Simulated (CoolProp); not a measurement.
Properties of CF3OCH3 (HFE-143m) at several states (Tc = 104.8 °C, pc = 3645 kPa, ω = 0.289).

The numbers come from the reference Helmholtz-energy equation of state, Akasaka 2012 in CoolProp.

```csv
T (°C),p (kPa),phase,Z,cp (kJ/(kg K)),cv (kJ/(kg K)),speed of sound (m/s),fugacity coefficient
119.75,7200,supercritical,0.3015,2.046,1.114,214.2,0.4478
47.75,3300,liquid,0.1202,1.536,1.012,433.6,0.2832
12.45,1370,liquid,0.05077,1.423,0.9653,564.8,0.2638
```
